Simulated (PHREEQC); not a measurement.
Solution A (0.0015 mol NaAsO2 per kg of water) is mixed with solution B (0.012 mol NaOH and 5.3e-06 mol H4SiO4 per kg of water) at 25 °C; shares are by mass of water, 1 kg in all. No oxygen is let in. The system is closed to CO2. Only these solids could form: SiO2(a), Arsenolite.

Equilibrium calculation in PHREEQC: ion-association model, wateq4f.dat.

```tsv
share of solution B	pH	H2AsO3- (mol/kgw)	H3SiO4- (mol/kgw)	H3AsO3 (mol/kgw)	H2SiO4-2 (mol/kgw)
0	10.12	0.00136	0	0.000139	0
0.1	11.06	0.00133	[?]	[?]	4.57e-9
0.2	11.35	0.00119	1.01e-6	7.01e-6	1.87e-8
0.3	11.52	0.00104	1.52e-6	4.10e-6	[?]
0.4	[?]	0.000896	2.02e-6	2.64e-6	7.64e-8
0.5	11.74	0.000747	2.50e-6	1.76e-6	1.20e-7
0.6	11.82	0.000598	2.98e-6	1.17e-6	1.73e-7
0.7	11.88	[?]	3.45e-6	7.54e-7	[?]
0.8	[?]	0.000299	3.90e-6	4.40e-7	3.08e-7
0.9	11.99	0.000149	[?]	1.95e-7	3.89e-7
1	12.03	0	4.79e-6	0	4.79e-7
```

Q: Some entries are withheld; supply them.

A: 
- 0.1, H3SiO4- (mol/kgw): 4.98e-7
- 0.1, H3AsO3 (mol/kgw): 1.55e-5
- 0.3, H2SiO4-2 (mol/kgw): 4.27e-8
- 0.4, pH: 11.65
- 0.7, H2AsO3- (mol/kgw): 0.000448
- 0.7, H2SiO4-2 (mol/kgw): 2.36e-7
- 0.8, pH: 11.94
- 0.9, H3SiO4- (mol/kgw): 4.35e-6
